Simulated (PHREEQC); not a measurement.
PHREEQC input (ion-association model, phreeqc.dat):

```
SOLUTION 1
  temp 25
  units mol/kgw
  pH 7 charge
  Cl 0.133
  Cu(2) 0.051
  N(5) 0.083
  Na 0.031
END
```

Output (species under 1e-12 mol/kgw left out):

```
Initial solution 1.

-----------------------------Solution composition------------------------------

	Elements           Molality       Moles

	Cl                1.330e-01   1.330e-01
	Cu(2)             5.100e-02   5.100e-02
	N(5)              8.300e-02   8.300e-02
	Na                3.100e-02   3.100e-02

----------------------------Description of solution----------------------------

                                       pH  =   1.184      Charge balance
                                       pe  =   4.000
    Specific Conductance (µS/cm,  25°C)  = 38589
                        Density (g/cm³)  =   1.00723
                               Volume (L)  =   1.00662
                        Activity of water  =   0.994
                 Ionic strength (mol/kgw)  =   2.569e-01
                       Mass of water (kg)  =   1.000e+00
                 Total alkalinity (eq/kg)  =  -8.300e-02
                       Temperature (°C)  =  25.00
                  Electrical balance (eq)  =   4.588e-10
 Percent error, 100*(Cat-|An|)/(Cat+|An|)  =   0.00
                               Iterations  =   9
                                  Total H  = 1.110954e+02
                                  Total O  = 5.575522e+01

----------------------------Distribution of species----------------------------

                                               Log       Log       Log    mole V
   Species          Molality    Activity  Molality  Activity     Gamma  cm³/mol

   H+              8.300e-02   6.540e-02    -1.081    -1.184    -0.103      0.00
   H2O             5.551e+01   9.936e-01     1.744    -0.003     0.000     18.07
Cl            1.330e-01
   Cl-             1.279e-01   8.914e-02    -0.893    -1.050    -0.157     18.51
   CuCl+           4.799e-03   3.357e-03    -2.319    -2.474    -0.155      1.24
   CuCl2           1.515e-04   1.607e-04    -3.820    -3.794     0.026     31.02
   CuCl3-          7.267e-08   5.084e-08    -7.139    -7.294    -0.155     (0)
   CuCl4-2         8.329e-11   2.271e-11   -10.079   -10.644    -0.564     (0)
Cu(2)         5.100e-02
   Cu+2            4.605e-02   1.399e-02    -1.337    -1.854    -0.517    -25.68
   CuCl+           4.799e-03   3.357e-03    -2.319    -2.474    -0.155      1.24
   CuCl2           1.515e-04   1.607e-04    -3.820    -3.794     0.026     31.02
   CuCl3-          7.267e-08   5.084e-08    -7.139    -7.294    -0.155     (0)
   CuOH+           3.039e-09   2.126e-09    -8.517    -8.672    -0.155     (0)
   CuCl4-2         8.329e-11   2.271e-11   -10.079   -10.644    -0.564     (0)
   Cu2(OH)2+2      6.685e-12   1.977e-12   -11.175   -11.704    -0.529     (0)
N(5)          8.300e-02
   NO3-            8.300e-02   5.580e-02    -1.081    -1.253    -0.172     29.96
Na            3.100e-02
   Na+             3.100e-02   2.283e-02    -1.509    -1.642    -0.133     -0.86

------------------------------Saturation indices-------------------------------

  Phase               SI** log IAP   log K(298 K,   1 atm)

  H2(g)           -10.42    -13.52   -3.10  H2
  H2O(g)           -1.51     -0.00    1.50  H2O
  Halite           -4.26     -2.69    1.57  NaCl
  O2(g)           -62.46    -65.35   -2.89  O2

**For a gas, SI = log10(fugacity). Fugacity = pressure * phi / 1 atm.
  For ideal gases, phi = 1.
```

This is a speciation only: nothing precipitates in the calculation. Rows of some solids may be left out of the saturation table. The pe isn't typed and stays at its default of 4, so the indices of metals, sulfur and redox gases mean little.
